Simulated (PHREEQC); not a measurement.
Part of a PHREEQC output (ion-association model, wateq4f.dat) (species under 1e-09 mol/kgw left out):

```
Initial solution 1.

-----------------------------Solution composition------------------------------

	Elements           Molality       Moles

	Fe(3)             1.040e-03   1.040e-03
	Ni                1.200e-01   1.200e-01
	S(6)              2.716e-01   2.716e-01

----------------------------Description of solution----------------------------

                                       pH  =   1.171      Charge balance
                                       pe  =   4.000
                        Activity of water  =   0.992
                 Ionic strength (mol/kgw)  =   3.837e-01
                       Mass of water (kg)  =   1.000e+00
                 Total alkalinity (eq/kg)  =  -3.021e-01
                       Temperature (°C)  =  77.00
                  Electrical balance (eq)  =  -6.939e-18
 Percent error, 100*(Cat-|An|)/(Cat+|An|)  =  -0.00
                               Iterations  =  18
                                  Total H  = 1.113125e+02
                                  Total O  = 5.659247e+01

----------------------------Distribution of species----------------------------

                                               Log       Log       Log    mole V
   Species          Molality    Activity  Molality  Activity     Gamma  cm³/mol

   H+              8.940e-02   6.753e-02    -1.049    -1.171    -0.122      0.00
   H2O             5.551e+01   9.924e-01     1.744    -0.003     0.000     18.50
Fe(3)         1.040e-03
   FeSO4+          5.441e-04   3.664e-04    -3.264    -3.436    -0.172     (0)
   FeHSO4+2        3.781e-04   9.354e-05    -3.422    -4.029    -0.607     (0)
   Fe(SO4)2-       7.580e-05   5.346e-05    -4.120    -4.272    -0.152     (0)
   Fe+3            2.794e-05   2.235e-06    -4.554    -5.651    -1.097     (0)
   FeOH+2          1.398e-05   2.874e-06    -4.855    -5.541    -0.687     (0)
   Fe(OH)2+        1.097e-07   7.500e-08    -6.960    -7.125    -0.165     (0)
   Fe2(OH)2+4      9.526e-09   3.568e-11    -8.021   -10.448    -2.426     (0)
Ni            1.200e-01
   Ni+2            8.804e-02   2.178e-02    -1.055    -1.662    -0.607     (0)
   NiSO4           3.193e-02   3.488e-02    -1.496    -1.457     0.038     (0)
   Ni(SO4)2-2      2.902e-05   7.180e-06    -4.537    -5.144    -0.607     (0)
   NiOH+           1.409e-09   9.937e-10    -8.851    -9.003    -0.152     (0)
S(6)          2.716e-01
   HSO4-           2.102e-01   1.386e-01    -0.677    -0.858    -0.181     (0)
   NiSO4           3.193e-02   3.488e-02    -1.496    -1.457     0.038     (0)
   SO4-2           2.827e-02   5.611e-03    -1.549    -2.251    -0.702     (0)
   FeSO4+          5.441e-04   3.664e-04    -3.264    -3.436    -0.172     (0)
   FeHSO4+2        3.781e-04   9.354e-05    -3.422    -4.029    -0.607     (0)
   Fe(SO4)2-       7.580e-05   5.346e-05    -4.120    -4.272    -0.152     (0)
   Ni(SO4)2-2      2.902e-05   7.180e-06    -4.537    -5.144    -0.607     (0)

------------------------------Saturation indices-------------------------------

  Phase               SI** log IAP   log K(350 K,   1 atm)

  Bunsenite        -9.17      0.68    9.85  NiO
  Fe(OH)3(a)       -7.04     -2.15    4.89  Fe(OH)3
  Goethite          0.43     -2.15   -2.58  FeOOH
  H2(g)           -10.34    -13.68   -3.34  H2
  H2O(g)           -0.37     -0.00    0.36  H2O
  Hematite          3.08     -4.29   -7.37  Fe2O3
  JarositeH        -4.23    -15.62  -11.39  (H3O)Fe3(SO4)2(OH)6
  Maghemite       -10.67     -4.29    6.39  Fe2O3
  Morenosite       -1.90     -3.94   -2.04  NiSO4:7H2O
  Ni(OH)2         -13.44      0.67   14.11  Ni(OH)2
  Ni4(OH)6SO4     -33.90     -1.90   32.00  Ni4(OH)6SO4
  O2(g)           -47.63    -50.73   -3.10  O2
  Retgersite       -2.01     -3.93   -1.92  NiSO4:6H2O

**For a gas, SI = log10(fugacity). Fugacity = pressure * phi / 1 atm.
  For ideal gases, phi = 1.
```

Q: What share of the S does its main species hold, and what mean charge does dissolved S carry?

A: HSO4- holds 77 % of the S; over all its species the charge per S is -0.98.

Precipitation was switched off in this run. The solution is supersaturated, for example in Hematite (slow to form), Goethite (slow to form), so a real one may precipitate; this is no full list. Constants without temperature data keep their 25 °C values here. Rows of some solids may be left out of the saturation table. The pe isn't typed and stays at its default of 4, so the indices of metals, sulfur and redox gases mean little. Solids whose constants lack an enthalpy keep their 25 °C log K in the table.
